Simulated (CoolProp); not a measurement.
A single-stage vapour-compression cycle with the fluid: evaporating at 318.15 K (dew point), condensing at 380.15 K (bubble point), superheat 2 K, subcooling 2 K, compressor efficiency 0.85, no pressure losses. The same conditions are run with several fluids, on thermodynamics alone (safety and materials aside).

The numbers come from the reference Helmholtz-energy equation of state of each fluid (tetrahydrofuran: Fiedler 2023; isobutene: Lemmon 2005; R123: Younglove 1994; n-perfluoropentane: Gao 2022; the fluoroketone C6F12O (FK-5-1-12): McLinden 2015; isopentane: Lemmon 2006) in CoolProp.

Question: Rank tetrahydrofuran, isobutene, R123, n-perfluoropentane, the fluoroketone C6F12O (FK-5-1-12), isopentane by cooling COP, highest first.

Answer: tetrahydrofuran (3.64), R123 (3.16), isopentane (2.92), isobutene (2.72), the fluoroketone C6F12O (FK-5-1-12) (1.58), n-perfluoropentane (1.37)

```json
[
 {"fluid": "tetrahydrofuran", "pressure ratio": "6.67", "discharge temperature (K)": "392.2", "refrigerating effect (kJ/kg)": "318", "volumetric capacity (kJ/m³)": "427"},
 {"fluid": "isobutene", "pressure ratio": "3.89", "discharge temperature (K)": "380.8", "refrigerating effect (kJ/kg)": "174", "volumetric capacity (kJ/m³)": "2250"},
 {"fluid": "R123", "pressure ratio": "5.04", "discharge temperature (K)": "380.2", "refrigerating effect (kJ/kg)": "98.5", "volumetric capacity (kJ/m³)": "1100"},
 {"fluid": "n-perfluoropentane", "pressure ratio": "5.17", "discharge temperature (K)": "380.1", "refrigerating effect (kJ/kg)": "17.9", "volumetric capacity (kJ/m³)": "368"},
 {"fluid": "the fluoroketone C6F12O (FK-5-1-12)", "pressure ratio": "6.03", "discharge temperature (K)": "380.2", "refrigerating effect (kJ/kg)": "21.6", "volumetric capacity (kJ/m³)": "238"},
 {"fluid": "isopentane", "pressure ratio": "4.73", "discharge temperature (K)": "380.1", "refrigerating effect (kJ/kg)": "179", "volumetric capacity (kJ/m³)": "915"}
]
```

The compression ends wet for: R123; n-perfluoropentane; the fluoroketone C6F12O (FK-5-1-12); isopentane.
